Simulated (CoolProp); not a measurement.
A single-stage vapour-compression cycle with the fluid: evaporating at 329.15 K (dew point), condensing at 380.15 K (bubble point), superheat 10 K, subcooling 2 K, compressor efficiency 0.75, no pressure losses. The same conditions are run with several fluids, on thermodynamics alone (safety and materials aside).

The numbers come from the reference Helmholtz-energy equation of state of each fluid (toluene: Lemmon 2006; water: Wagner 2002; cis-2-butene: Lemmon 2005; methanol: de Reuck 1993; neopentane: Lemmon 2006; R1234ze(Z): Akasaka 2019) in CoolProp.

```
fluid         cooling COP  pressure ratio  discharge temperature (K)  refrigerating effect (kJ/kg)  volumetric capacity (kJ/m³)
------------  -----------  --------------  -------------------------  ----------------------------  ---------------------------
toluene              4.21            5.79                      394.9                           315                          164
water                3.94            7.83                      623.2                          2180                          231
cis-2-butene         3.67             [?]                      394.0                           248                          [?]
methanol             4.19            6.11                      482.5                           [?]                          842
neopentane           3.27            3.08                      380.2                           163                         1940
R1234ze(Z)           3.56            3.37                      393.3                           123                          [?]
```

What belongs in the gaps?


- cis-2-butene, pressure ratio: 3.11
- cis-2-butene, volumetric capacity (kJ/m³): 2890
- methanol, refrigerating effect (kJ/kg): 1000
- R1234ze(Z), volumetric capacity (kJ/m³): 2620

The compression ends wet for: neopentane.
